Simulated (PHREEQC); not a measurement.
Part of a PHREEQC output (ion-association model, wateq4f.dat) (species under 1e-09 mol/kgw left out):

```
Initial solution 1.

-----------------------------Solution composition------------------------------

	Elements           Molality       Moles

	B                 1.600e-02   1.600e-02
	Cl                1.720e-03   1.720e-03
	F                 6.400e-02   6.400e-02
	N(5)              5.600e-01   5.600e-01
	Pb                8.600e-04   8.600e-04
	Zn                2.800e-01   2.800e-01

----------------------------Description of solution----------------------------

                                       pH  =   1.930      Charge balance
                                       pe  =   4.000
                        Activity of water  =   0.985
                 Ionic strength (mol/kgw)  =   8.559e-01
                       Mass of water (kg)  =   1.000e+00
                 Total alkalinity (eq/kg)  =  -6.400e-02
                       Temperature (°C)  =  25.00
                  Electrical balance (eq)  =  -9.740e-11
 Percent error, 100*(Cat-|An|)/(Cat+|An|)  =  -0.00
                               Iterations  =  12
                                  Total H  = 1.110383e+02
                                  Total O  = 5.719117e+01

----------------------------Distribution of species----------------------------

                                               Log       Log       Log    mole V
   Species          Molality    Activity  Molality  Activity     Gamma  cm³/mol

   H+              1.573e-02   1.176e-02    -1.803    -1.930    -0.126      0.00
   H2O             5.551e+01   9.851e-01     1.744    -0.007     0.000     18.07
B             1.600e-02
   BF4-            1.375e-02   7.415e-03    -1.862    -2.130    -0.268     (0)
   H3BO3           1.264e-03   1.540e-03    -2.898    -2.813     0.086     (0)
   BF3OH-          8.098e-04   4.367e-04    -3.092    -3.360    -0.268     (0)
   BF2(OH)2-       1.772e-04   9.558e-05    -3.752    -4.020    -0.268     (0)
   BF(OH)3-        3.968e-07   2.140e-07    -6.401    -6.670    -0.268     (0)
Cl            1.720e-03
   Cl-             1.478e-03   8.994e-04    -2.830    -3.046    -0.216     (0)
   ZnCl+           2.369e-04   1.451e-04    -3.625    -3.838    -0.213     (0)
   PbCl+           4.444e-06   3.417e-06    -5.352    -5.466    -0.114     (0)
   ZnCl2           1.122e-07   1.367e-07    -6.950    -6.864     0.086     (0)
   PbCl2           4.000e-09   4.871e-09    -8.398    -8.312     0.086     (0)
F             6.400e-02
   BF4-            1.375e-02   7.415e-03    -1.862    -2.130    -0.268     (0)
   HF              5.056e-03   6.157e-03    -2.296    -2.211     0.086     (0)
   BF3OH-          8.098e-04   4.367e-04    -3.092    -3.360    -0.268     (0)
   F-              5.911e-04   3.492e-04    -3.228    -3.457    -0.229     (0)
   ZnF+            3.845e-04   2.956e-04    -3.415    -3.529    -0.114     (0)
   BF2(OH)2-       1.772e-04   9.558e-05    -3.752    -4.020    -0.268     (0)
   H2F2            8.112e-05   9.879e-05    -4.091    -4.005     0.086     (0)
   HF2-            1.397e-05   8.249e-06    -4.855    -5.084    -0.229     (0)
   PbF+            7.707e-07   5.925e-07    -6.113    -6.227    -0.114     (0)
   BF(OH)3-        3.968e-07   2.140e-07    -6.401    -6.670    -0.268     (0)
   PbF2            3.469e-09   4.224e-09    -8.460    -8.374     0.086     (0)
N(5)          5.600e-01
   NO3-            5.594e-01   3.169e-01    -0.252    -0.499    -0.247     (0)
   PbNO3+          5.817e-04   4.473e-04    -3.235    -3.349    -0.114     (0)
Pb            8.600e-04
   PbNO3+          5.817e-04   4.473e-04    -3.235    -3.349    -0.114     (0)
   Pb+2            2.730e-04   9.543e-05    -3.564    -4.020    -0.457     (0)
   PbCl+           4.444e-06   3.417e-06    -5.352    -5.466    -0.114     (0)
   PbF+            7.707e-07   5.925e-07    -6.113    -6.227    -0.114     (0)
   PbCl2           4.000e-09   4.871e-09    -8.398    -8.312     0.086     (0)
   PbF2            3.469e-09   4.224e-09    -8.460    -8.374     0.086     (0)
Zn            2.800e-01
   Zn+2            2.794e-01   5.994e-02    -0.554    -1.222    -0.668     (0)
   ZnF+            3.845e-04   2.956e-04    -3.415    -3.529    -0.114     (0)
   ZnCl+           2.369e-04   1.451e-04    -3.625    -3.838    -0.213     (0)
   ZnCl2           1.122e-07   1.367e-07    -6.950    -6.864     0.086     (0)
   ZnOH+           7.162e-09   5.507e-09    -8.145    -8.259    -0.114     (0)

------------------------------Saturation indices-------------------------------

  Phase               SI** log IAP   log K(298 K,   1 atm)

  Cotunnite        -5.34    -10.11   -4.77  PbCl2
  H2(g)           -11.86    -15.01   -3.15  H2
  H2O(g)           -1.52     -0.01    1.51  H2O
  Litharge        -12.89     -0.17   12.72  PbO
  Massicot        -13.08     -0.17   12.91  PbO
  Matlockite       -1.09    -10.52   -9.43  PbClF
  Minium          -62.34     11.35   73.69  Pb3O4
  O2(g)           -59.48    -62.37   -2.89  O2
  Pb(BO2)2        -13.38     -5.77    7.61  Pb(BO2)2
  Pb(OH)2          -8.32     -0.17    8.15  Pb(OH)2
  Pb2O(OH)2       -26.54     -0.34   26.20  PbO:Pb(OH)2
  Pb2O3           -49.52     11.52   61.04  Pb2O3
  PbF2             -3.49    -10.93   -7.44  PbF2
  PbMetal         -16.29    -12.02    4.27  Pb
  PbO:0.3H2O      -13.15     -0.17   12.98  PbO:0.33H2O
  Plattnerite     -37.61     11.69   49.30  PbO2
  Zincite(c)       -8.51      2.63   11.14  ZnO
  Zn(NO3)2:6H2O    -5.70     -2.26    3.44  Zn(NO3)2:6H2O
  Zn(OH)2-a        -9.83      2.62   12.45  Zn(OH)2
  Zn(OH)2-b        -9.13      2.62   11.75  Zn(OH)2
  Zn(OH)2-c        -9.58      2.62   12.20  Zn(OH)2
  Zn(OH)2-e        -8.88      2.62   11.50  Zn(OH)2
  Zn(OH)2-g        -9.09      2.62   11.71  Zn(OH)2
  Zn2(OH)3Cl      -14.92      0.28   15.20  Zn2(OH)3Cl
  Zn5(OH)8Cl2     -35.32      3.18   38.50  Zn5(OH)8Cl2
  ZnCl2           -14.34     -7.31    7.03  ZnCl2
  ZnF2             -6.62     -8.14   -1.52  ZnF2
  ZnMetal         -34.98     -9.22   25.76  Zn
  ZnO(a)           -8.68      2.63   11.31  ZnO

**For a gas, SI = log10(fugacity). Fugacity = pressure * phi / 1 atm.
  For ideal gases, phi = 1.
```

**Question.** What share of the Pb does its main species hold, and what mean charge does dissolved Pb carry?

**Answer.** PbNO3+ holds 68 % of the Pb; over all its species the charge per Pb is 1.32.

No solid was allowed to form. The ionic strength is past about 0.7 mol/kgw, beyond the range of this activity model, so the values are rough. Real BF4- forms and hydrolyses slowly; the run takes it at equilibrium. Rows of some solids may be left out of the saturation table. The pe isn't typed and stays at its default of 4, so the indices of metals, sulfur and redox gases mean little.
